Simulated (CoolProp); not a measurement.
The fluid at 298.15 K and 0.997 MPa is throttled through a valve to 0.608 MPa with no heat exchange. The same conditions are run with several fluids, on thermodynamics alone (safety and materials aside).

The numbers come from the reference Helmholtz-energy equation of state of each fluid (carbonyl sulfide: Lemmon 2006; CH2F2 (R32): Tillner-Roth 1997; CHF3 (R23): Penoncello 2003; normal hydrogen: Leachman 2009; hydrogen chloride: Thol 2018) in CoolProp.

Task: Rank carbonyl sulfide, CH2F2 (R32), CHF3 (R23), normal hydrogen, hydrogen chloride by temperature change (K), highest first.

Result: normal hydrogen (+0.1), CHF3 (R23) (-5.2), hydrogen chloride (-6.2), carbonyl sulfide (-8.7), CH2F2 (R32) (-10.1)

| fluid | final density (kg/m³) |
|---|---|
| carbonyl sulfide | 16.5 |
| CH2F2 (R32) | 14.5 |
| CHF3 (R23) | 18.4 |
| normal hydrogen | 0.492 |
| hydrogen chloride | 9.50 |
